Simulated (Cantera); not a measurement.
Cantera run, input and output.

```python
import numpy as np
import cantera as ct

gas = ct.Solution("gri30.yaml")
gas.TPX = 573, 390000, {'C2H4': 1, 'O2': 3.41, 'N2': 12.8}
inlet = ct.Reservoir(gas, clone=True)
gas.equilibrate("HP")  # start burning
reactor = ct.IdealGasConstPressureReactor(gas, energy="on", clone=False)
exhaust = ct.Reservoir(gas, clone=True)
tau = [0.31, 0.16, 0.08, 0.04, 0.02, 0.01, 0.0052, 0.0026, 0.0013, 0.00066, 0.00033, 0.00017, 8.5e-05][0]
for a, b in ((inlet, reactor), (reactor, exhaust)):
    ct.MassFlowController(a, b, mdot=lambda t: reactor.mass / tau)
net = ct.ReactorNet([reactor])
show = ['C2H4', 'O2', 'N2O', 'C2H6', 'HCN']

rows = []
print(f"{'tau/s':>10s}{'T/K':>9s}" + "".join(f"{s:>11s}" for s in show))
for tau in [0.31, 0.16, 0.08, 0.04, 0.02, 0.01, 0.0052, 0.0026, 0.0013, 0.00066, 0.00033, 0.00017, 8.5e-05]:
    net.initial_time = 0.0
    net.advance(30 * tau)
    before = gas.X
    net.advance(40 * tau)
    drift = np.max(np.abs(gas.X - before) / (gas.X + 1e-9))
    rows.append([gas.T, *gas[show].X, drift])
    print(f"{tau:10.3e}{gas.T:9.1f}" + "".join(f"{x:11.3e}" for x in gas[show].X))
```

Output:

```
     tau/s      T/K       C2H4         O2        N2O       C2H6        HCN
 3.100e-01   2444.2  7.787e-08  2.426e-02  7.326e-07  2.095e-14  2.691e-08
 1.600e-01   2444.3  1.501e-07  2.439e-02  7.410e-07  4.073e-14  5.008e-08
 8.000e-02   2444.4  2.975e-07  2.463e-02  7.552e-07  8.205e-14  9.279e-08
 4.000e-02   2444.2  5.857e-07  2.502e-02  7.750e-07  1.669e-13  1.625e-07
 2.000e-02   2443.2  1.142e-06  2.559e-02  7.965e-07  3.465e-13  2.629e-07
 1.000e-02   2439.9  2.195e-06  2.633e-02  8.129e-07  7.474e-13  3.859e-07
 5.200e-03   2432.6  3.991e-06  2.718e-02  8.204e-07  1.628e-12  5.044e-07
 2.600e-03   2417.5  7.292e-06  2.831e-02  8.211e-07  3.958e-12  6.078e-07
 1.300e-03   2391.6  1.280e-05  2.979e-02  8.132e-07  1.013e-11  6.698e-07
 6.600e-04   2354.1  2.140e-05  3.164e-02  7.905e-07  2.604e-11  6.978e-07
 3.300e-04   2303.8  3.557e-05  3.393e-02  7.487e-07  6.966e-11  7.296e-07
 1.700e-04   2245.9  5.823e-05  3.645e-02  6.971e-07  1.861e-10  8.030e-07
 8.500e-05   2176.7  1.005e-04  3.951e-02  6.392e-07  5.678e-10  9.594e-07
```

Cantera simulation using GRI-Mech 3.0 (53 species, 325 reactions); the numbers are that mechanism's predictions, not measurements. GRI-Mech 3.0 was tuned for natural gas; its chemistry of ethylene as a main component is partial and can be far from experiment.
